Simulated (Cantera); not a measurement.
A closed system holds: 1 mol SiC, 0.015 mol CO2, 240 mol N2, at 1377 °C and 100 Torr.

These are equilibrium values from Cantera (NASA tables, ideal gas, pure condensed phases), not measurements of a reactor. Candidate condensed phases: C, Si, SiC, SiO2, Si2N2O, Si3N4; 34 gas species. Mutual solubility and eutectic melting of coexisting phases are not modelled. Equilibrium is a limit: real reactors are often held back by kinetics, nucleation or transport.

Problem. What is the equilibrium state?

Solution. 
| Item | Result |
|---|---|
| x(N2) | 1.000 |
| x(CO) | 0.000123 |
| x(SiO) | 2.46e-6 |
| n(SiC(s)) | 0.986 mol |
| n(Si3N4(s)) | 0.00460 mol |
| gas amount | 240.0 mol |
| log10 activity of C(graphite) (absent) | -0.38 |
| log10 activity of Si(s) (absent) | -1.52 |
